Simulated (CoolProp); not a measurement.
Diethyl ether at 298.15 K and 0.0546 MPa is compressed adiabatically to 0.179 MPa with isentropic efficiency 0.8. Each further row changes one setting.

Values from CoolProp's reference Helmholtz-energy equation of state, Thol 2014.

| case | work (kJ/kg) | final temperature (K) | final density (kg/m³) |
|---|---|---|---|
| as stated | 49.6 | 330.7 | 5.14 |
| efficiency 1 | 39.7 | 325.4 | 5.25 |
| efficiency 0.65 | 61.0 | 336.9 | 5.02 |
